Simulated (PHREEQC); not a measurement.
A made-up water analysis in mmol/kgw, 25 °C, pH 2.06: Na 56; K 0.897; Ca 7.87; Mg 9.97; Cl 32.4; S(6) 40.1; Ba 0.02.

Valence states are taken as typed.

Equilibrium calculation in PHREEQC: Pitzer model, pitzer.dat.

Problem. The ionic strength comes out as 0.154 mol/kgw. What activity coefficients do Ca+2, SO4-2, Mg+2, H+, K+ get?

Solution. Ca+2 0.24, SO4-2 0.24, Mg+2 0.28, H+ 0.74, K+ 0.74. Single-ion values are on the MacInnes scale.

No solid was allowed to form. Examples of supersaturated solids here: Barite. Others may be too.
